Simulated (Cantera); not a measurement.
A perfectly stirred reactor is fed with C2H6 : O2 : N2 = 1 : 3.18 : 12 (molar parts), at 20.0 bar; it is adiabatic with a 725 K inlet, and is followed from long to short residence time, starting on the burning branch (τ in s: 0.37, 0.12, 0.038, 0.012, 0.0039, 0.0013, 0.0004, 0.00013, 4.2e-05).

Detailed kinetics in Cantera: GRI-Mech 3.0 (53 species, 325 reactions). The pressure lies above the range GRI-Mech 3.0 was tuned for (to about 10 atm).

x: mole fraction; the columns are a selection and need not sum to one.

```csv
τ (s),T (K),x C2H6,x O2,x OH,x HCN,x H2O2,x C2H,x H
0.37,2556,2.80e-9,0.000869,0.00265,3.34e-8,1.72e-7,2.08e-10,0.000714
0.12,2556,8.63e-9,0.000877,0.00266,8.83e-8,1.73e-7,6.40e-10,0.000717
0.038,2556,2.72e-8,0.000902,0.00268,2.56e-7,1.76e-7,2.01e-9,0.000724
0.012,2555,8.56e-8,0.000978,0.00275,7.25e-7,1.86e-7,6.29e-9,0.000746
0.0039,2552,2.60e-7,0.00118,0.00292,1.78e-6,2.11e-7,1.88e-8,0.000803
0.0013,2543,7.59e-7,0.00166,0.00329,3.62e-6,2.68e-7,5.25e-8,(withheld)
0.00040,2523,2.36e-6,0.00275,0.00398,6.51e-6,3.90e-7,1.48e-7,(withheld)
0.00013,2488,6.89e-6,0.00464,0.00488,1.01e-5,5.87e-7,3.62e-7,(withheld)
4.2e-5,2434,2.02e-5,0.00779,0.00581,1.47e-5,8.92e-7,7.97e-7,(withheld)
```

Problem. Some entries are withheld; supply them.

Solution. 
- 0.0013, x H: 0.000936
- 0.00040, x H: 0.00123
- 0.00013, x H: 0.00172
- 4.2e-5, x H: 0.00248
